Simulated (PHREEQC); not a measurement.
0.19 mol of Quartz (SiO2) reacts with 1 kg of water at 25 °C by the database's rate law, with 6.9 m² per mol, salt factor 1. O2 is buffered at 0.21 atm. No CO2 enters from the air. Nothing may precipitate in this run.

Base run: PHREEQC, ion-association model, phreeqc.dat. Each further column changes one thing. The table gives dissolved Si (mol/kgw).

```csv
time (s),base,surface area ten times larger,temperature from 25 to 40 °C
100000,2.66e-9,2.66e-8,1.52e-8
251000,6.69e-9,6.68e-8,3.80e-8
631000,1.68e-8,1.68e-7,9.56e-8
1580000,4.21e-8,4.20e-7,2.39e-7
3980000,1.06e-7,1.05e-6,6.02e-7
6310000,1.68e-7,1.67e-6,9.53e-7
1.58e7,4.20e-7,4.12e-6,2.38e-6
3.98e7,1.05e-6,1.01e-5,5.93e-6
1.00e8,2.63e-6,2.35e-5,1.45e-5
```

 At this temperature some constants are extrapolated from 25 °C, and those without enthalpy data are left unchanged.
